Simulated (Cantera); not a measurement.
Input (Python, Cantera):

```python
import numpy as np
import cantera as ct

gas = ct.Solution("gri30.yaml")
gas.TPX = 573, 1000000, {'C2H4': 1, 'O2': 2, 'N2': 9.4}
flame = ct.FreeFlame(gas, width=0.008)
flame.set_refine_criteria(ratio=3, slope=0.08, curve=0.16)
flame.transport_model = "mixture-averaged"
flame.solve(loglevel=0, auto=True)
z, T = flame.grid, flame.T
thick = (T[-1] - T[0]) / np.gradient(T, z).max()
show = ['C2H4', 'O2', 'C2H', 'HO2', 'CH3', 'NO2']
print(f"laminar burning velocity  {flame.velocity[0] * 100:.3f} cm/s")
print(f"burnt temperature         {T[-1]:.1f} K")
print(f"thermal thickness         {thick * 1e3:.4f} mm")
print(f"grid points               {len(z)}")
z0 = z[flame.heat_release_rate.argmax()]
print(f"{'z/mm':>9s}{'T/K':>9s}{'u/(m/s)':>9s}" + "".join(f"{s:>11s}" for s in show))
rows = []
for k in (-3, -2, -1.5, -1, -0.5, -0.25, 0, 0.25, 0.5, 1, 2, 4, 8):
    zz = z0 + k * thick
    rows.append([k * thick, np.interp(zz, z, T), np.interp(zz, z, flame.velocity),
                 *(np.interp(zz, z, flame.X[gas.species_index(s)]) for s in show)])
    print(f"{rows[-1][0] * 1e3:9.3f}{rows[-1][1]:9.1f}{rows[-1][2]:9.3f}" + "".join(f"{x:11.3e}" for x in rows[-1][3:]))
```

It prints:

```
laminar burning velocity  80.633 cm/s
burnt temperature         2173.7 K
thermal thickness         0.0455 mm
grid points               128
     z/mm      T/K  u/(m/s)       C2H4         O2        C2H        HO2        CH3        NO2
   -0.136    573.3    0.808  8.052e-02  1.610e-01  1.743e-24  3.374e-07  7.543e-11  2.055e-10
   -0.091    575.1    0.812  8.032e-02  1.605e-01  5.874e-22  2.165e-06  6.670e-10  1.512e-09
   -0.068    581.9    0.824  7.995e-02  1.596e-01  8.719e-20  9.836e-06  3.957e-09  7.805e-09
   -0.045    620.9    0.885  7.843e-02  1.556e-01  7.951e-17  6.144e-05  5.390e-08  5.206e-08
   -0.023    873.0    1.267  6.712e-02  1.319e-01  1.022e-11  5.408e-04  7.567e-06  3.221e-07
   -0.011   1212.2    1.789  4.698e-02  9.813e-02  1.079e-08  8.780e-04  2.098e-04  2.595e-07
    0.000   1584.6    2.381  2.119e-02  5.840e-02  5.672e-07  4.957e-04  7.615e-04  6.192e-08
    0.011   1827.3    2.777  6.445e-03  3.195e-02  2.724e-06  1.278e-04  1.010e-03  1.549e-08
    0.023   1967.5    3.002  1.514e-03  1.734e-02  4.432e-06  4.021e-05  9.192e-04  6.584e-09
    0.045   2092.4    3.194  9.449e-05  5.423e-03  3.375e-06  7.813e-06  5.365e-04  2.773e-09
    0.091   2153.7    3.282  8.661e-06  8.506e-04  1.228e-06  7.473e-07  2.123e-04  9.357e-10
    0.182   2172.4    3.308  2.673e-06  9.072e-05  4.096e-07  4.392e-08  8.817e-05  3.630e-10
    0.364   2176.3    3.314  1.521e-06  8.377e-06  1.961e-07  3.272e-09  5.043e-05  2.455e-10
```

Computed with Cantera and GRI-Mech 3.0 (53 species, 325 reactions). GRI-Mech 3.0 was tuned for natural gas; its chemistry of ethylene as a main component is partial and can be far from experiment. Burning velocities carry a grid error of a few per cent, more on coarse grids.
